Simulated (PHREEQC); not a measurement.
# Acid mine or pickling water: speciation

Model water analysis in mg/kgw, 29 °C, pH 3.53, pe 10.5: Na 1880; K 222; Ca 238; Mg 81.6; Cl 521; S(6) as SO4 4530; Mn(2) 0.913; Ba 2.75.

Valence states are taken as typed.

Computed with PHREEQC (ion-association model, phreeqc.dat).

**Question.** Give the saturation index SI = log(IAP/K) of Sylvite (KCl), Halite (NaCl), before anything precipitates. Which could form?

**Answer.** Sylvite -5.30; Halite -4.76. All of them are undersaturated. (pH 3.53.)

A positive SI says that a solid can form, not how fast.
